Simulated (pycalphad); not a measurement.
## Phase fractions of Mg-9.6Cu-5.87Si (at.%)

Source of the numbers: pycalphad with the COST 507 light-alloy database (1999); pressure 1 atm. The data set is of 1999 and partly superseded. Phase fractions are per mole of atoms. Diffusion is slow at the low end, where real alloys seldom reach equilibrium.

```tsv
T (°C)	LIQUID	MG2SI	HCP_A3	CUMG2
727	1.000	-	-	-
677	0.956	0.044	-	-
627	0.916	0.084	-	-
577	0.885	0.115	-	-
527	0.773	0.138	0.089	-
477	-	0.176	0.537	0.287
427	-	0.176	0.536	0.288
377	-	0.176	0.536	0.288
327	-	0.176	0.536	0.288
277	-	0.176	0.536	0.288
227	-	0.176	0.536	0.288
177	-	0.176	0.536	0.288
127	-	0.176	0.536	0.288
77	-	0.176	0.536	0.288
```

Database names, with the compositions (at.%) that they take in these runs: MG2SI: Mg 67 Si 33; CUMG2: Mg 67 Cu 33. HCP_A3 is hcp.
